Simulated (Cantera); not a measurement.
Input (Python, Cantera):

```python
import numpy as np
import cantera as ct

gas = ct.Solution("gri30.yaml")
gas.TP = 300, 100000
flame = ct.CounterflowDiffusionFlame(gas, width=0.02)
flame.fuel_inlet.X, flame.fuel_inlet.T = {'C2H4': 1}, 325
flame.oxidizer_inlet.X, flame.oxidizer_inlet.T = {'O2': 0.19, 'N2': 0.81}, 725
flame.set_refine_criteria(ratio=3, slope=0.12, curve=0.24, prune=0.03)
show = ['OH', 'H', 'NO', 'CO', 'C2H2']

rows = []
print(f"{'mdot':>8s}{'a_max':>10s}{'a_mean':>10s}{'Tmax/K':>9s}" + "".join(f"{s:>11s}" for s in show) + "   (peak mole fractions)")
for i, mdot in enumerate([0.25, 0.31, 0.39, 0.48, 0.6, 0.75, 0.93, 1.2, 1.4, 1.8]):  # kg/m2/s on the oxidiser side
    flame.oxidizer_inlet.mdot, flame.fuel_inlet.mdot = mdot, 1.2 * mdot
    flame.solve(loglevel=0, auto=(i == 0))
    if flame.T.max() < max(325, 725) + 100:
        print(f"{mdot:8.3g}  no burning solution found from the previous one")
        break
    dT = np.abs(np.gradient(flame.T, flame.grid))
    rows.append([flame.strain_rate("max"), flame.strain_rate("mean"), flame.T.max(),
                 *(flame.X[gas.species_index(s)].max() for s in show), max(dT[0], dT[-1]) / dT.max()])
    print(f"{mdot:8.3g}{rows[-1][0]:10.1f}{rows[-1][1]:10.1f}{rows[-1][2]:9.1f}" + "".join(f"{x:11.3e}" for x in rows[-1][3:-1]))
```

Output:

```
    mdot     a_max    a_mean   Tmax/K         OH          H         NO         CO       C2H2   (peak mole fractions)
    0.25     239.3      40.6   2230.4  8.804e-03  5.417e-03  4.577e-04  9.423e-02  8.627e-02
    0.31     292.5      50.4   2219.1  8.803e-03  5.622e-03  4.424e-04  9.310e-02  8.561e-02
    0.39     362.4      63.4   2207.9  8.792e-03  5.859e-03  4.269e-04  9.210e-02  8.512e-02
    0.48     439.9      78.0   2198.0  8.777e-03  6.080e-03  4.127e-04  9.137e-02  8.471e-02
     0.6     541.7      97.5   2187.8  8.759e-03  6.326e-03  3.969e-04  9.069e-02  8.426e-02
    0.75     667.1     121.9   2177.2  8.722e-03  6.568e-03  3.795e-04  9.003e-02  8.385e-02
    0.93     815.4     151.2   2165.7  8.658e-03  6.789e-03  3.601e-04  8.938e-02  8.329e-02
     1.2    1033.9     195.1   2150.6  8.543e-03  7.032e-03  3.342e-04  8.868e-02  8.222e-02
     1.4    1192.9     227.6   2140.9  8.453e-03  7.176e-03  3.174e-04  8.835e-02  8.159e-02
     1.8    1504.6     292.6   2123.6  8.280e-03  7.386e-03  2.877e-04  8.791e-02  8.031e-02
```

Detailed kinetics in Cantera: GRI-Mech 3.0 (53 species, 325 reactions). GRI-Mech 3.0 was tuned for natural gas; its chemistry of ethylene as a main component is partial and can be far from experiment. GRI-Mech 3.0 has no aromatics or soot, which form on the fuel side of real flames. The maximum strain rate includes the flame's own expansion and is several times the mean.
